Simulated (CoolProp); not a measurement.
A single-stage vapour-compression cycle with the fluid: evaporating at 278.15 K (dew point), condensing at 313.15 K (bubble point), superheat 10 K, subcooling 0 K, compressor efficiency 0.8, no pressure losses. The same conditions are run with several fluids, on thermodynamics alone (safety and materials aside).

The numbers come from the reference Helmholtz-energy equation of state of each fluid (R134a: Tillner-Roth 1994; R11: Jacobsen 1992; R404A: Lemmon 2003; hydrogen sulfide: Lemmon 2006; n-butane: Bücker 2006; R1234yf: Lemmon 2022) in CoolProp. Blends and air are pseudo-pure fits.

### Question
Rank R134a, R11, R404A, hydrogen sulfide, n-butane, R1234yf by cooling COP, highest first.

### Answer
R11 (5.72), n-butane (5.53), R134a (5.27), hydrogen sulfide (5.13), R1234yf (5.10), R404A (4.73)

| fluid | pressure ratio | discharge temperature (K) | refrigerating effect (kJ/kg) | volumetric capacity (kJ/m³) |
|---|---|---|---|---|
| R134a | 2.91 | 331.9 | 154 | 2510 |
| R11 | 3.52 | 339.2 | 163 | 473 |
| R404A | 2.61 | 330.7 | 118 | 3960 |
| hydrogen sulfide | 2.40 | 372.4 | 389 | 7420 |
| n-butane | 3.05 | 325.4 | 312 | 983 |
| R1234yf | 2.73 | 324.1 | 121 | 2380 |
